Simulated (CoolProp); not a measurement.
A simple Rankine cycle with isopentane: condensing at 321.15 K, boiler at 1.02 MPa, turbine inlet 392.1 K, turbine efficiency 0.6, pump efficiency 0.8, no recuperator. Each further row changes one setting.

Computed with CoolProp (reference Helmholtz-energy equation of state, Lemmon 2006). It is a short technical equation, of lower accuracy than the large ones.

| case | thermal efficiency (%) | net work (kJ/kg) | heat in (kJ/kg) | turbine exit temperature (K) | volume ratio over the turbine |
|---|---|---|---|---|---|
| as stated | 8.2 | 35.7 | 437 | 360.2 | 5.89 |
| turbine inlet 412.1 K | 8.0 | 38.8 | 485 | 382.3 | 5.69 |
| condensing temperature 313.15 K | 9.0 | 41.2 | 456 | 356.7 | 7.52 |
| boiler pressure 0.714 MPa | 6.6 | 29.9 | 450 | 369.4 | 3.87 |
| turbine efficiency 0.5 | 6.7 | 29.5 | 437 | 363.4 | 5.95 |
